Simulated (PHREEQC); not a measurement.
PHREEQC input (Pitzer model, pitzer.dat):

```
SOLUTION 1
  temp 34
  units mol/kgw
  pH 7 charge
  C(4) 0.0013
  K 0.0013
  S(6) 0.00022
  Na 0.00044
END
```

Output:

```
Initial solution 1.

-----------------------------Solution composition------------------------------

	Elements           Molality       Moles

	C(4)              1.300e-03   1.300e-03
	K                 1.300e-03   1.300e-03
	Na                4.400e-04   4.400e-04
	S(6)              2.200e-04   2.200e-04

----------------------------Description of solution----------------------------

                                       pH  =   8.193      Charge balance
                                       pe  =   4.000
    Specific Conductance (µS/cm,  34°C)  = 246
                        Density (g/cm³)  =   0.99448
                               Volume (L)  =   1.00571
                        Activity of water  =   1.000
                 Ionic strength (mol/kgw)  =   1.972e-03
                       Mass of water (kg)  =   1.000e+00
                 Total alkalinity (eq/kg)  =   1.300e-03
                       Total CO2 (mol/kg)  =   1.300e-03
                       Temperature (°C)  =  34.00
                  Electrical balance (eq)  =   9.710e-15
 Percent error, 100*(Cat-|An|)/(Cat+|An|)  =   0.00
                               Iterations  =   9
                         Gamma iterations  =   3
                      Osmotic coefficient  =   0.98155
                         Density of water  =   0.99437
                                  Total H  = 1.110137e+02
                                  Total O  = 5.551098e+01

----------------------------Distribution of species----------------------------

                                                    MacInnes  MacInnes
                                MacInnes       Log       Log       Log    mole V
   Species          Molality    Activity  Molality  Activity     Gamma  cm³/mol

   OH-             3.195e-06   3.040e-06    -5.496    -5.517    -0.022     -3.85
   H+              6.763e-09   6.418e-09    -8.170    -8.193    -0.023      0.00
   H2O             5.551e+01   9.999e-01     1.744    -0.000     0.000     18.12
C(4)          1.300e-03
   HCO3-           1.272e-03   1.215e-03    -2.896    -2.915    -0.020     25.30
   CO2             1.566e-05   1.567e-05    -4.805    -4.805     0.000     34.87
   CO3-2           1.247e-05   1.018e-05    -4.904    -4.992    -0.088     -3.04
K             1.300e-03
   K+              1.300e-03   1.235e-03    -2.886    -2.908    -0.022      9.27
Na            4.400e-04
   Na+             4.400e-04   4.236e-04    -3.357    -3.373    -0.017     -1.04
S(6)          2.200e-04
   SO4-2           2.200e-04   1.792e-04    -3.658    -3.747    -0.089     15.30
   HSO4-           1.486e-10   1.413e-10    -9.828    -9.850    -0.022     40.79

------------------------------Saturation indices-------------------------------

  Phase               SI** log IAP   log K(307 K,   1 atm)

  Arcanite         -7.79     -9.56   -1.77  K2SO4
  Burkeite        -31.95    -32.72   -0.77  Na6CO3(SO4)2
  CO2(g)           -3.24     -4.81   -1.57  CO2
  Glaserite       -15.92    -19.59   -3.67  NaK3(SO4)2
  H2O(g)           -1.28     -0.00    1.28  H2O
  Kalicinite       -6.15    -16.09   -9.94  KHCO3
  Mirabilite       -9.61    -10.49   -0.88  Na2SO4:10H2O
  Misenite        -87.84    -98.65  -10.81  K8H6(SO4)7
  Nahcolite        -5.82    -16.56  -10.74  NaHCO3
  Natron          -10.91    -11.74   -0.82  Na2CO3:10H2O
  Thenardite      -10.15    -10.49   -0.34  Na2SO4
  Trona           -16.91    -28.30  -11.38  Na3H(CO3)2:2H2O

**For a gas, SI = log10(fugacity). Fugacity = pressure * phi / 1 atm.
  For ideal gases, phi = 1.
```

No solid was allowed to form. Rows of some solids may be left out of the saturation table. The pe isn't typed and stays at its default of 4, so the indices of metals, sulfur and redox gases mean little. Solids whose constants lack an enthalpy keep their 25 °C log K in the table.
